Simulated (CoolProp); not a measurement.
A single-stage vapour-compression cycle with the fluid: evaporating at 260.15 K (dew point), condensing at 303.15 K (bubble point), superheat 0 K, subcooling 5 K, compressor efficiency 0.65, no pressure losses. The same conditions are run with several fluids, on thermodynamics alone (safety and materials aside).

Model: reference Helmholtz-energy equation of state of each fluid (R1234ze(E): Thol 2016; sulfur dioxide: Gao 2016; n-pentane: Thol 2019; vinyl chloride: Thol 2022; R245ca: Zhou 2016; R407C: Lemmon 2003), in CoolProp. Blends and air are pseudo-pure fits.

```csv
fluid,cooling COP,pressure ratio,discharge temperature (K),refrigerating effect (kJ/kg),volumetric capacity (kJ/m³)
R1234ze(E),3.32,4.43,317.1,141,1020
sulfur dioxide,[?],5.22,416.2,340,914
n-pentane,[?],6.28,316.7,[?],[?]
vinyl chloride,3.51,4.35,360.6,297,931
R245ca,3.45,6.90,320.2,174,191
R407C,2.82,4.77,342.7,166,2050
```

Some entries are withheld; supply them.


- sulfur dioxide, cooling COP: 3.41
- n-pentane, cooling COP: 3.48
- n-pentane, refrigerating effect (kJ/kg): 309
- n-pentane, volumetric capacity (kJ/m³): 136
